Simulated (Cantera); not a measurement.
Cantera run:

```python
import numpy as np
import cantera as ct

gas_names = """
    H K H2O
""".split()
cond_names = """
    KOH(a) KOH(b) KOH(L)
""".split()


# ... load() reads the species with a 1 bar reference pressure and builds the phases ...
species = {s.name: s for s in load("nasa_gas.yaml", gas_names) + load("nasa_condensed.yaml", cond_names)}
# Each term lists the table entries of one substance; the one whose range holds T is used.
reactions = {
    'KOH + H(g) = K(g) + H2O(g)':
        [(-1, ['KOH(a)', 'KOH(b)', 'KOH(L)']), (-1, ['H']), (1, ['K']), (1, ['H2O'])],
}


def pick(names, T):
    return next(species[n] for n in names if species[n].thermo.min_temp <= T <= species[n].thermo.max_temp)


results = []
for label, terms in reactions.items():
    print(label)
    print("     T/K   dH/kJ  dS/(J/K)   dG/kJ   log10 K")
    for T in [675, 775, 875, 975, 1075, 1175, 1275, 1375, 1475, 1575]:
        used = [(nu, pick(names, T)) for nu, names in terms]
        dH = sum(nu * s.thermo.h(T) for nu, s in used) / 1e6
        dS = sum(nu * s.thermo.s(T) for nu, s in used) / 1e3
        dG = dH - T * dS / 1e3
        logK = -dG * 1e6 / (ct.gas_constant * T * np.log(10))
        results.append((label, T, dH, dS, dG, logK, [s.name for _, s in used]))
        print(f"{T:8g} {dH:8.1f} {dS:8.1f} {dG:8.1f} {logK:8.2f}")
```

It prints:

```
KOH + H(g) = K(g) + H2O(g)
     T/K   dH/kJ  dS/(J/K)   dG/kJ   log10 K
     675     32.4    111.1    -42.6     3.30
     775     19.3     92.2    -52.2     3.52
     875     14.9     86.9    -61.1     3.65
     975     10.6     82.3    -69.6     3.73
    1075      6.5     78.2    -77.6     3.77
    1175      2.5     74.6    -85.2     3.79
    1275     -1.4     71.5    -92.5     3.79
    1375     -5.2     68.6    -99.5     3.78
    1475     -8.8     66.1   -106.3     3.76
    1575    -12.4     63.7   -112.8     3.74
```

Cantera with NASA thermochemical tables; ideal gases at 1 bar, condensed phases pure. Condensed species are held in their standard states even where they would react or evaporate.
